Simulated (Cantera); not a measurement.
An adiabatic, constant-volume homogeneous reactor starts with C2H4 : O2 : N2 = 1 : 2.5 : 9.4 (molar parts), equivalence ratio 1.2, at 998 K and 1.00 bar.

Detailed kinetics in Cantera: GRI-Mech 3.0 (53 species, 325 reactions). GRI-Mech 3.0 was tuned for natural gas; its chemistry of ethylene as a main component is partial and can be far from experiment. Below about 1000 K GRI-Mech 3.0 lacks low-temperature oxidation paths.

Predict: time of steepest temperature rise; temperature at 1.00 s; equilibrium temperature; x(O2) at 1.00 s; x(OH) at 1.00 s; x(CO2) at 1.00 s; x(N2O) at 1.00 s.

time of steepest temperature rise: 0.274 s
temperature at 1.00 s: 2928 K
equilibrium temperature: 2928 K
x(O2) at 1.00 s: 0.00960 (gas-phase equilibrium 0.00960)
x(OH) at 1.00 s: 0.0164 (gas-phase equilibrium 0.0164)
x(CO2) at 1.00 s: 0.0586 (gas-phase equilibrium 0.0586)
x(N2O) at 1.00 s: 8.02e-7 (gas-phase equilibrium 8.02e-7)
